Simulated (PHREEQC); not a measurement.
Make-up at 45 °C: 0.0015 mol NH3, 1.1e-06 mol H4SiO4 and 0.053 mol Na2CO3 per kg of water. Closed to the air; pH follows from the charge balance.

Equilibrium calculation in PHREEQC: ion-association model, phreeqc.dat.

### Question
Give the saturation index SI = log(IAP/K) of Chalcedony (SiO2), SiO2(a) (SiO2), Quartz (SiO2), before anything precipitates. Which could form?

### Answer
Chalcedony -3.95; SiO2(a) -4.72; Quartz -3.58. All of them are undersaturated. (pH 10.74.)

Constants without temperature data keep their 25 °C values here.

A positive SI says that a solid can form, not how fast.
